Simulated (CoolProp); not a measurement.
The fluid at 344.99 K and 3.95 MPa expands adiabatically to 0.95 MPa with isentropic efficiency 0.85. The same conditions are run with several fluids, on thermodynamics alone (safety and materials aside).

Model: reference Helmholtz-energy equation of state of each fluid (methane: Setzmann 1991; R13: Platzer 1990; R410A: Lemmon 2003; hydrogen chloride: Thol 2018; CHF3 (R23): Penoncello 2003), in CoolProp. The equations of Platzer and Polt are older, rougher fits. Blends and air are pseudo-pure fits.

| fluid | work (kJ/kg) | final temperature (K) | final phase | final density (kg/m³) |
|---|---|---|---|---|
| methane | 177 | 258.1 | gas | 7.30 |
| R13 | ? | 282.1 | gas | 47.7 |
| R410A | 29.1 | 278.7 | two-phase, vapour fraction 0.944 | 38.6 |
| hydrogen chloride | 66.5 | 241.3 | gas | ? |
| CHF3 (R23) | 36.7 | 271.7 | gas | ? |

Problem. What belongs in the gaps?

Solution. 
- R13, work (kJ/kg): 24.3
- hydrogen chloride, final density (kg/m³): 19.8
- CHF3 (R23), final density (kg/m³): 33.0
